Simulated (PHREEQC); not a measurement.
Dissolve 2.3 mol/kgw Na2CO3, 0.55 mol/kgw H3BO3 and 0.00026 mol/kgw H4SiO4 at 25 °C. Closed to the air; pH follows from the charge balance.

Model: Pitzer model, pitzer.dat, run in PHREEQC.

```tsv
quantity	before	after
pH	10.11	13.69
ionic strength (mol/kgw)	6.56	7.77
B(OH)4- (mol/kgw)	0.272	0.550
B4O5(OH)4-2 (mol/kgw)	0.0606	1.85e-7
B(OH)3 (mol/kgw)	0.0222	1.96e-5
B3O3(OH)4- (mol/kgw)	0.00463	5.92e-9
SI of SiO2(a) (SiO2)	-1.77	-7.30
SI of Boric_acid,s (B(OH)3)	-2.01	-5.17
```

**Question.** What was changed between the two runs?
A) 0.87 mol/kgw KOH added
B) H3BO3 from 0.55 to 0.495 mol/kgw
C) Na2CO3 from 2.3 to 1.15 mol/kgw
D) Na2CO3 left out

**Answer.** A, 0.87 mol/kgw KOH added

No solid was allowed to form. In brines, pH and single-ion activities rest on the MacInnes convention.
